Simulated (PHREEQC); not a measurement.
3.4 g of hydrous ferric oxide (600 m²/g; 0.2 weak and 0.005 strong sites per Fe, Dzombak-Morel constants, diffuse double layer) in 1 kg of water with 0.3 mol/kgw of an inert sodium salt and 0.0003 mol CdCl2, at 25 °C; the pH is set by adding NaOH or the inert anion's acid. Oxygen alone is held at its pressure in air (log pO2 = -0.68). CO2 from the air is kept out. Nothing may precipitate in this run.

Computed with PHREEQC (ion-association model, wateq4f.dat).

```tsv
pH	Cd sorbed (%)	surface charge σ (C/m²)	surface potential ψ (mV)
3	0.0	0.368	125
4	0.1	0.349	123
4.5	0.7	0.319	118
5.5	23.6	0.212	98
6	49.7	0.156	83
7	90.2	0.070	48
8	99.7	0.010	8
8.5	100.0	-0.017	-13
9.5	100.0	-0.081	-54
10	100.0	-0.124	-72
11	100.0	-0.230	-102
```

Species that the database lacks are ignored. The oxide is taken as insoluble; below pH 4 it would dissolve.
